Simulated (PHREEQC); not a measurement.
PHREEQC input (ion-association model, phreeqc.dat):

```
SOLUTION 1
  temp 65
  units mmol/kgw
  pH 7 charge
  Li 15
  C(4) 1.4
  Na 2.8
END
```

Output:

```
Initial solution 1.

-----------------------------Solution composition------------------------------

	Elements           Molality       Moles

	C(4)              1.400e-03   1.400e-03
	Li                1.500e-02   1.500e-02
	Na                2.800e-03   2.800e-03

----------------------------Description of solution----------------------------

                                       pH  =  11.015      Charge balance
                                       pe  =   4.000
    Specific Conductance (µS/cm,  65°C)  = 7165
                        Density (g/cm³)  =   0.98114
                               Volume (L)  =   1.01975
                        Activity of water  =   0.999
                 Ionic strength (mol/kgw)  =   1.873e-02
                       Mass of water (kg)  =   1.000e+00
                 Total alkalinity (eq/kg)  =   1.780e-02
                       Total CO2 (mol/kg)  =   1.400e-03
                       Temperature (°C)  =  65.00
                  Electrical balance (eq)  =   1.561e-17
 Percent error, 100*(Cat-|An|)/(Cat+|An|)  =   0.00
                               Iterations  =   9
                                  Total H  = 1.110276e+02
                                  Total O  = 5.552551e+01

----------------------------Distribution of species----------------------------

                                               Log       Log       Log    mole V
   Species          Molality    Activity  Molality  Activity     Gamma  cm³/mol

   OH-             1.510e-02   1.300e-02    -1.821    -1.886    -0.065     -3.92
   H+              1.093e-11   9.665e-12   -10.961   -11.015    -0.053      0.00
   H2O             5.551e+01   9.994e-01     1.744    -0.000     0.000     18.37
C(4)          1.400e-03
   CO3-2           1.118e-03   6.401e-04    -2.952    -3.194    -0.242     -6.21
   NaCO3-          1.851e-04   1.600e-04    -3.732    -3.796    -0.063     -0.00
   HCO3-           9.687e-05   8.427e-05    -4.014    -4.074    -0.061     25.93
   NaHCO3          8.758e-08   8.796e-08    -7.058    -7.056     0.002      1.80
   CO2             1.611e-09   1.618e-09    -8.793    -8.791     0.002     36.47
   (CO2)2          1.369e-19   1.375e-19   -18.863   -18.862     0.002     72.95
H(0)          9.269e-34
   H2              4.634e-34   4.654e-34   -33.334   -33.332     0.002     28.58
Li            1.500e-02
   Li+             1.500e-02   1.309e-02    -1.824    -1.883    -0.059     -2.17
Na            2.800e-03
   Na+             2.615e-03   2.266e-03    -2.583    -2.645    -0.062     -0.03
   NaCO3-          1.851e-04   1.600e-04    -3.732    -3.796    -0.063     -0.00
   NaHCO3          8.758e-08   8.796e-08    -7.058    -7.056     0.002      1.80
   NaOH            2.933e-15   2.945e-15   -14.533   -14.531     0.002     (0)
O(0)          9.223e-15
   O2              4.612e-15   4.632e-15   -14.336   -14.334     0.002     32.59

------------------------------Saturation indices-------------------------------

  Phase               SI** log IAP   log K(338 K,   1 atm)

  CO2(g)           -6.97     -8.79   -1.82  CO2
  H2(g)           -30.19    -33.33   -3.14  H2
  H2O(g)           -0.61     -0.00    0.61  H2O
  O2(g)           -11.26    -14.33   -3.08  O2

**For a gas, SI = log10(fugacity). Fugacity = pressure * phi / 1 atm.
  For ideal gases, phi = 1.
```

This is a speciation only: nothing precipitates in the calculation. At this temperature some constants are extrapolated from 25 °C, and those without enthalpy data are left unchanged. Rows of some solids may be left out of the saturation table. The pe isn't typed and stays at its default of 4, so the indices of metals, sulfur and redox gases mean little. Solids whose constants lack an enthalpy keep their 25 °C log K in the table.
